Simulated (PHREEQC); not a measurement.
Part of a PHREEQC output (ion-association model, phreeqc.dat) (species under 1e-09 mol/kgw left out):

```
Initial solution 1.

-----------------------------Solution composition------------------------------

	Elements           Molality       Moles

	Mg                3.000e-02   3.000e-02
	Na                2.400e-01   2.400e-01
	S(6)              1.500e-01   1.500e-01

----------------------------Description of solution----------------------------

                                       pH  =   7.075      Charge balance
                                       pe  =   4.000
    Specific Conductance (µS/cm,  25°C)  = 18334
                        Density (g/cm³)  =   1.01565
                               Volume (L)  =   1.00492
                        Activity of water  =   0.994
                 Ionic strength (mol/kgw)  =   3.519e-01
                       Mass of water (kg)  =   1.000e+00
                 Total alkalinity (eq/kg)  =   6.964e-17
                       Temperature (°C)  =  25.00
                  Electrical balance (eq)  =   1.078e-11
 Percent error, 100*(Cat-|An|)/(Cat+|An|)  =   0.00
                               Iterations  =   8
                                  Total H  = 1.110124e+02
                                  Total O  = 5.610622e+01

----------------------------Distribution of species----------------------------

                                               Log       Log       Log    mole V
   Species          Molality    Activity  Molality  Activity     Gamma  cm³/mol

   OH-             1.809e-07   1.196e-07    -6.743    -6.922    -0.180     -3.19
   H+              1.083e-07   8.412e-08    -6.965    -7.075    -0.110      0.00
   H2O             5.551e+01   9.936e-01     1.744    -0.003     0.000     18.07
Mg            3.000e-02
   MgSO4           1.861e-02   2.018e-02    -1.730    -1.695     0.035      5.84
   Mg+2            1.139e-02   3.489e-03    -1.944    -2.457    -0.514    -20.71
   MgOH+           2.035e-07   1.496e-07    -6.691    -6.825    -0.133     (0)
Na            2.400e-01
   Na+             2.132e-01   1.545e-01    -0.671    -0.811    -0.140     -0.76
   NaSO4-          2.684e-02   1.911e-02    -1.571    -1.719    -0.147     18.97
S(6)          1.500e-01
   SO4-2           1.046e-01   2.468e-02    -0.981    -1.608    -0.627     16.63
   NaSO4-          2.684e-02   1.911e-02    -1.571    -1.719    -0.147     18.97
   MgSO4           1.861e-02   2.018e-02    -1.730    -1.695     0.035      5.84
   HSO4-           2.761e-07   2.018e-07    -6.559    -6.695    -0.136     40.78

------------------------------Saturation indices-------------------------------

  Phase               SI** log IAP   log K(298 K,   1 atm)

  H2(g)           -22.20    -25.30   -3.10  H2
  H2O(g)           -1.51     -0.00    1.50  H2O
  O2(g)           -38.89    -41.79   -2.89  O2

**For a gas, SI = log10(fugacity). Fugacity = pressure * phi / 1 atm.
  For ideal gases, phi = 1.
```

What share of the S does its main species hold, and what mean charge does dissolved S carry?

SO4-2 holds 70 % of the S; over all its species the charge per S is -1.57.

No solid was allowed to form. Rows of some solids may be left out of the saturation table. The pe isn't typed and stays at its default of 4, so the indices of metals, sulfur and redox gases mean little.
